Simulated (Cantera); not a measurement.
Source: NASA polynomial tables (part measured, part estimated), evaluated in Cantera. Values are per mole of reaction as written; species without (g) are pure solids or liquids, kept so even where they would boil at 1 bar.

2 F(g) + SrCl2 ⇌ 2 Cl(g) + SrF2

| T (K) | ΔH° (kJ) | ΔS° (J/K) | ΔG° (kJ) | log10 K | condensed phases |
|---|---|---|---|---|---|
| 1025 | ? | ? | ? | ? | SrCl2(s), SrF2(s) |
| 1225 | ? | ? | ? | ? | SrCl2(l), SrF2(s) |
| 1425 | ? | ? | ? | ? | SrCl2(l), SrF2(s) |
| 1625 | -326.3 | -44.7 | -253.6 | 8.15 | SrCl2(l), SrF2(s) |
| 1825 | ? | ? | ? | ? | SrCl2(l), SrF2(l) |
| 2025 | -295.0 | -26.7 | -240.8 | 6.21 | SrCl2(l), SrF2(l) |
| 2225 | -296.0 | -27.2 | -235.4 | 5.53 | SrCl2(l), SrF2(l) |
| 2425 | -296.9 | -27.6 | -230.0 | 4.95 | SrCl2(l), SrF2(l) |

**Question.** Complete the blanks.

**Answer.** 
- 1025, ΔH° (kJ): -316.7
- 1025, ΔS° (J/K): -34.2
- 1025, ΔG° (kJ): -281.7
- 1025, log10 K: 14.36
- 1225, ΔH° (kJ): -337.1
- 1225, ΔS° (J/K): -52.1
- 1225, ΔG° (kJ): -273.2
- 1225, log10 K: 11.65
- 1425, ΔH° (kJ): -333.6
- 1425, ΔS° (J/K): -49.5
- 1425, ΔG° (kJ): -263.0
- 1425, log10 K: 9.64
- 1825, ΔH° (kJ): -294.1
- 1825, ΔS° (J/K): -26.3
- 1825, ΔG° (kJ): -246.1
- 1825, log10 K: 7.04
